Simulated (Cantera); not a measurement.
Predominance diagram of Cr at 1100 K against the partial pressures of O2 and N2 (log10, bar). Source: NASA polynomial tables (part measured, part estimated), evaluated in Cantera. Candidates: Cr(s), CrN(s), Cr2N(s), Cr2O3(s). Only these pure phases compete in this equilibrium. 

```
log p(N2) \ log p(O2)
        columns: -35, -32.3, -29.6, -26.9, -24.2, -21.5, -18.8, -16.2, -13.5, -10.8, -8.1, -5.4, -2.7, 0
      0  A A A A B B B B B B B B B B
   -1.5  A A A A B B B B B B B B B B
   -3.1  C C C C B B B B B B B B B B
   -4.6  D D D D B B B B B B B B B B
   -6.2  D D D D B B B B B B B B B B
   -7.7  D D D D B B B B B B B B B B
   -9.2  D D D D B B B B B B B B B B
  -10.8  D D D D B B B B B B B B B B
  -12.3  D D D D B B B B B B B B B B
  -13.8  D D D D B B B B B B B B B B
  -15.4  D D D D B B B B B B B B B B
  -16.9  D D D D B B B B B B B B B B
  -18.5  D D D D B B B B B B B B B B
    -20  D D D D B B B B B B B B B B
```

A: CrN(s); B: Cr2O3(s); C: Cr2N(s); D: Cr(s).
